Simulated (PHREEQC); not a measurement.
PHREEQC input (ion-association model, phreeqc.dat):

```
SOLUTION 1
  temp 25
  units mol/kgw
  pH 7 charge
  F 0.12
  S(6) 0.3
  N(-3) 0.3
  P 0.025
END
```

Output (species under 1e-10 mol/kgw left out):

```
Initial solution 1.

-----------------------------Solution composition------------------------------

	Elements           Molality       Moles

	F                 1.200e-01   1.200e-01
	N(-3)             3.000e-01   3.000e-01
	P                 2.500e-02   2.500e-02
	S(6)              3.000e-01   3.000e-01

----------------------------Description of solution----------------------------

                                       pH  =   1.041      Charge balance
                                       pe  =   4.000
    Specific Conductance (µS/cm,  25°C)  = 56559
                        Density (g/cm³)  =   1.01820
                               Volume (L)  =   1.02080
                        Activity of water  =   0.986
                 Ionic strength (mol/kgw)  =   4.482e-01
                       Mass of water (kg)  =   1.000e+00
                 Total alkalinity (eq/kg)  =  -4.450e-01
                       Temperature (°C)  =  25.00
                  Electrical balance (eq)  =  -6.420e-13
 Percent error, 100*(Cat-|An|)/(Cat+|An|)  =  -0.00
                               Iterations  =  10
                                  Total H  = 1.127074e+02
                                  Total O  = 5.680622e+01

----------------------------Distribution of species----------------------------

                                               Log       Log       Log    mole V
   Species          Molality    Activity  Molality  Activity     Gamma  cm³/mol

   H+              1.186e-01   9.106e-02    -0.926    -1.041    -0.115      0.00
   H2O             5.551e+01   9.860e-01     1.744    -0.006     0.000     18.07
F             1.200e-01
   HF              1.172e-01   1.300e-01    -0.931    -0.886     0.045     12.50
   F-              1.484e-03   9.517e-04    -2.829    -3.022    -0.193     -0.72
   HF2-            6.490e-04   4.746e-04    -3.188    -3.324    -0.136     22.66
N(-3)         3.000e-01
   NH4+            2.579e-01   1.553e-01    -0.589    -0.809    -0.220     18.37
   NH4SO4-         4.209e-02   3.077e-02    -1.376    -1.512    -0.136     39.29
   NH3             8.766e-10   9.719e-10    -9.057    -9.012     0.045     24.42
P             2.500e-02
   H3PO4           2.235e-02   2.478e-02    -1.651    -1.606     0.045     47.41
   H2PO4-          2.648e-03   1.849e-03    -2.577    -2.733    -0.156     34.32
   HPO4-2          5.637e-09   1.260e-09    -8.249    -8.899    -0.650      9.12
S(6)          3.000e-01
   HSO4-           1.862e-01   1.362e-01    -0.730    -0.866    -0.136     40.84
   SO4-2           7.169e-02   1.538e-02    -1.145    -1.813    -0.668     16.92
   NH4SO4-         4.209e-02   3.077e-02    -1.376    -1.512    -0.136     39.29

------------------------------Saturation indices-------------------------------

  Phase               SI** log IAP   log K(298 K,   1 atm)

  H2(g)           -10.13    -13.23   -3.10  H2
  H2O(g)           -1.51     -0.01    1.50  H2O
  NH3(g)          -10.81     -9.01    1.80  NH3
  O2(g)           -63.04    -65.93   -2.89  O2

**For a gas, SI = log10(fugacity). Fugacity = pressure * phi / 1 atm.
  For ideal gases, phi = 1.
```

No solid was allowed to form. Rows of some solids may be left out of the saturation table. The pe isn't typed and stays at its default of 4, so the indices of metals, sulfur and redox gases mean little. The printed conductance leaves out ions that have no diffusion coefficient in the database.
